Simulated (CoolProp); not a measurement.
The fluid at 293.15 K and 0.834 MPa flows at 0.33 m/s in a round tube of 20 mm bore and 1.5 µm roughness, fully developed (64/Re and Nu = 3.66 if laminar; Colebrook and Gnielinski if turbulent). The same conditions are run with several fluids, on thermodynamics alone (safety and materials aside).

The numbers come from the reference Helmholtz-energy equation of state of each fluid (propylene: Lemmon 2013; C2F6 (R116): Lemmon 2006; R13: Platzer 1990; R410A: Lemmon 2003; CHF3 (R23): Penoncello 2003) in CoolProp. The equations of Platzer and Polt are older, rougher fits. Blends and air are pseudo-pure fits.

Q: Rank propylene, C2F6 (R116), R13, R410A, CHF3 (R23) by Reynolds number, highest first.

A: C2F6 (R116) (24800), R13 (18100), R410A (14500), propylene (13000), CHF3 (R23) (11500)

```json
[
 {"fluid": "propylene", "Darcy friction factor": "0.0290", "pressure drop (Pa/m)": "1.32", "heat-transfer coefficient (W/(m² K))": "35.3", "mass flow (kg/h)": "6.26"},
 {"fluid": "C2F6 (R116)", "Darcy friction factor": "0.0247", "pressure drop (Pa/m)": "3.53", "heat-transfer coefficient (W/(m² K))": "47.2", "mass flow (kg/h)": "19.5"},
 {"fluid": "R13", "Darcy friction factor": "0.0267", "pressure drop (Pa/m)": "2.84", "heat-transfer coefficient (W/(m² K))": "31.4", "mass flow (kg/h)": "14.6"},
 {"fluid": "R410A", "Darcy friction factor": "0.0282", "pressure drop (Pa/m)": "2.18", "heat-transfer coefficient (W/(m² K))": "31.9", "mass flow (kg/h)": "10.6"},
 {"fluid": "CHF3 (R23)", "Darcy friction factor": "0.0299", "pressure drop (Pa/m)": "2.10", "heat-transfer coefficient (W/(m² K))": "25.7", "mass flow (kg/h)": "9.62"}
]
```

Transport values come from each fluid's own correlations; those of propylene, C2F6 (R116), R13 are estimates that may be off by 10 % or more.
